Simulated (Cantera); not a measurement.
Input (Python, Cantera) and output of one run.

```python
import numpy as np
import cantera as ct

gas_names = """
    N NO NO2 NO3 N2 N2O O O2 O3 Ti TiO TiO2
""".split()
cond_names = """
    Ti(a) Ti(b) Ti(L) TiN(s) TiN(L) TiO(a) TiO(b) TiO(L) TiO2(ru) TiO2(L) Ti2O3(a) Ti2O3(b) Ti2O3(L)
    Ti3O5(a) Ti3O5(b) Ti3O5(L) Ti4O7(s) Ti4O7(L)
""".split()


def load(file, names, dense=False):
    # The tables refer to 1 bar. Condensed volumes are neglected.
    table = {s.name: s for s in ct.Species.list_from_file(file)}
    out = []
    for n in names:
        d = dict(table[n].input_data)
        d["thermo"] = dict(d["thermo"], **{"reference-pressure": 1e5})
        if dense:
            d["equation-of-state"] = {"model": "constant-volume", "density": "1e6 g/cm^3"}
        out.append(ct.Species.from_dict(d))
    return out


gas = ct.Solution(thermo="ideal-gas", species=load("nasa_gas.yaml", gas_names))
cond = {s.name: ct.Solution(thermo="fixed-stoichiometry", species=[s], name=s.name)
        for s in load("nasa_condensed.yaml", cond_names, dense=True)}
atoms = {
    'TiN': {'Ti': 1, 'N': 1},
    'O2': {'O': 2},
}
top_T = {}  # K; cautious upper limits of use, not melting points


def equilibrate(T, P, feed):
    n = {}
    for name, mol in feed.items():
        for a, k in atoms[name].items():
            n[a] = n.get(a, 0.0) + k * mol
    gas.TPX = T, P, n
    mass = sum(n.values()) * gas.mean_molecular_weight
    gas.equilibrate("TP")
    valid = [c for c in cond.values() if c.min_temp <= T <= top_T.get(c.name, c.max_temp)]
    mix = ct.Mixture([(gas, mass / gas.mean_molecular_weight)] + [(c, 0.0) for c in valid])
    mix.T, mix.P = T, P
    mix.equilibrate("TP", solver="vcs", rtol=1e-11, max_steps=5000)
    return mix


results = []
feed = {'TiN': 1, 'O2': 0.31}  # mol
P = 100000  # Pa
for T in [723, 873, 1023, 1173, 1323, 1473, 1623, 1773, 1923, 2073]:
    mix = equilibrate(T, P, feed)
    results.append((T, P, feed, dict(zip(mix.species_names, mix.species_moles))))

top = {s: max(r[3][s] / sum(r[3][g] for g in gas_names) for r in results) for s in gas_names}
cols = sorted((s for s in top if top[s] > 1e-05), key=lambda s: -top[s])[:7]
seen = [c for c in cond_names if any(r[3].get(c, 0) > 1e-12 for r in results)]
print("log10 of partial pressures in bar; condensed amounts in mol")
print(f"{'T/K':>10s}" + "".join(f"{s[:9]:>10s}" for s in cols + seen))
for T, P, feed, n in results:
    ng = sum(n[g] for g in gas_names)
    print(f"{T:10.4g}" + "".join(f"{np.log10(max(n[s] / ng * P / 1e5, 1e-99)):10.3f}" for s in cols)
          + "".join(f"{n.get(c, 0):10.4g}" for c in seen))
```

Result:

```
log10 of partial pressures in bar; condensed amounts in mol
       T/K        N2    TiN(s)  TiO2(ru)  Ti3O5(b)  Ti3O5(L)  Ti4O7(s)
       723     0.000      0.69      0.31         0         0         0
       873     0.000      0.69      0.31         0         0         0
      1023     0.000      0.69      0.31         0         0         0
      1173    -0.000      0.69      0.31         0         0         0
      1323    -0.000    0.6457         0         0         0   0.08857
      1473    -0.000     0.628         0     0.124         0         0
      1623    -0.000     0.628         0     0.124         0         0
      1773    -0.000     0.628         0     0.124         0         0
      1923    -0.000     0.628         0     0.124         0         0
      2073    -0.000     0.628         0         0     0.124         0
```

Method: chemical equilibrium by Gibbs-energy minimisation in Cantera with the NASA 1993 tables (ideal gas, pure condensed phases). Mutual solubility and eutectic melting of coexisting phases are not modelled. TiN: taken at fixed stoichiometry. Condensed phases not in the tables: Magnéli phases beyond Ti4O7.
